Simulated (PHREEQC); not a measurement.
PHREEQC input (ion-association model, wateq4f.dat):

```
SOLUTION 1
  temp 20
  units mmol/kgw
  pH 2.55
  pe 12.3
  Na 5.63
  K 0.0835
  Ca 29.2
  Mg 3.59
  Cl 12.1
  S(6) 34.4
  Li 0.0098
  F 0.3
END
```

Output (species under 1e-08 mol/kgw left out):

```
Initial solution 1.

-----------------------------Solution composition------------------------------

	Elements           Molality       Moles

	Ca                2.920e-02   2.920e-02
	Cl                1.210e-02   1.210e-02
	F                 3.000e-04   3.000e-04
	K                 8.350e-05   8.350e-05
	Li                9.800e-06   9.800e-06
	Mg                3.590e-03   3.590e-03
	Na                5.630e-03   5.630e-03
	S(6)              3.440e-02   3.440e-02

----------------------------Description of solution----------------------------

                                       pH  =   2.550
                                       pe  =  12.300
                        Activity of water  =   0.999
                 Ionic strength (mol/kgw)  =   9.271e-02
                       Mass of water (kg)  =   1.000e+00
                 Total alkalinity (eq/kg)  =  -6.212e-03
                       Temperature (°C)  =  20.00
                  Electrical balance (eq)  =  -3.685e-03
 Percent error, 100*(Cat-|An|)/(Cat+|An|)  =  -3.52
                               Iterations  =   6
                                  Total H  = 1.110186e+02
                                  Total O  = 5.564382e+01

----------------------------Distribution of species----------------------------

                                               Log       Log       Log    mole V
   Species          Molality    Activity  Molality  Activity     Gamma  cm³/mol

   H+              3.397e-03   2.818e-03    -2.469    -2.550    -0.081      0.00
   H2O             5.551e+01   9.987e-01     1.744    -0.001     0.000     18.05
Ca            2.920e-02
   Ca+2            1.848e-02   7.433e-03    -1.733    -2.129    -0.396     (0)
   CaSO4           1.050e-02   1.073e-02    -1.979    -1.970     0.009     (0)
   CaHSO4+         2.120e-04   1.669e-04    -3.674    -3.778    -0.104     (0)
   CaF+            4.140e-06   3.293e-06    -5.383    -5.482    -0.099     (0)
Cl            1.210e-02
   Cl-             1.210e-02   9.333e-03    -1.917    -2.030    -0.113     (0)
F             3.000e-04
   HF              2.168e-04   2.215e-04    -3.664    -3.655     0.009     (0)
   F-              7.449e-05   5.727e-05    -4.128    -4.242    -0.114     (0)
   CaF+            4.140e-06   3.293e-06    -5.383    -5.482    -0.099     (0)
   MgF+            4.031e-06   3.156e-06    -5.395    -5.501    -0.106     (0)
   H2F2            1.495e-07   1.527e-07    -6.825    -6.816     0.009     (0)
   NaF             1.382e-07   1.412e-07    -6.860    -6.850     0.009     (0)
   HF2-            6.070e-08   4.667e-08    -7.217    -7.331    -0.114     (0)
K             8.350e-05
   K+              7.972e-05   6.150e-05    -4.098    -4.211    -0.113     (0)
   KSO4-           3.776e-06   2.999e-06    -5.423    -5.523    -0.100     (0)
Li            9.800e-06
   Li+             9.481e-06   7.595e-06    -5.023    -5.119    -0.096     (0)
   LiSO4-          3.186e-07   2.515e-07    -6.497    -6.600    -0.103     (0)
Mg            3.590e-03
   Mg+2            2.190e-03   9.146e-04    -2.660    -3.039    -0.379     (0)
   MgSO4           1.396e-03   1.426e-03    -2.855    -2.846     0.009     (0)
   MgF+            4.031e-06   3.156e-06    -5.395    -5.501    -0.106     (0)
Na            5.630e-03
   Na+             5.431e-03   4.283e-03    -2.265    -2.368    -0.103     (0)
   NaSO4-          1.985e-04   1.577e-04    -3.702    -3.802    -0.100     (0)
   NaF             1.382e-07   1.412e-07    -6.860    -6.850     0.009     (0)
S(6)          3.440e-02
   SO4-2           1.970e-02   7.584e-03    -1.705    -2.120    -0.415     (0)
   CaSO4           1.050e-02   1.073e-02    -1.979    -1.970     0.009     (0)
   HSO4-           2.385e-03   1.868e-03    -2.622    -2.729    -0.106     (0)
   MgSO4           1.396e-03   1.426e-03    -2.855    -2.846     0.009     (0)
   CaHSO4+         2.120e-04   1.669e-04    -3.674    -3.778    -0.104     (0)
   NaSO4-          1.985e-04   1.577e-04    -3.702    -3.802    -0.100     (0)
   KSO4-           3.776e-06   2.999e-06    -5.423    -5.523    -0.100     (0)
   LiSO4-          3.186e-07   2.515e-07    -6.497    -6.600    -0.103     (0)

------------------------------Saturation indices-------------------------------

  Phase               SI** log IAP   log K(293 K,   1 atm)

  Brucite         -15.12      2.06   17.18  Mg(OH)2
  Epsomite         -2.99     -5.16   -2.18  MgSO4:7H2O
  Fluorite          0.05    -10.61  -10.66  CaF2
  Gypsum            0.33     -4.25   -4.58  CaSO4:2H2O
  H2(g)           -29.70    -32.83   -3.13  H2
  H2O(g)           -1.64     -0.00    1.64  H2O
  Halite           -5.97     -4.40    1.57  NaCl
  Mirabilite       -5.51     -6.86   -1.35  Na2SO4:10H2O
  O2(g)           -25.51    -28.37   -2.85  O2
  Portlandite     -20.22      2.97   23.19  Ca(OH)2
  Thenardite       -6.68     -6.86   -0.17  Na2SO4

**For a gas, SI = log10(fugacity). Fugacity = pressure * phi / 1 atm.
  For ideal gases, phi = 1.
```

This is a speciation only: nothing precipitates in the calculation. Saturation is exceeded, for instance for Gypsum; the values hold only as long as no solid forms. Species that the database lacks are ignored. Rows of some solids may be left out of the saturation table.
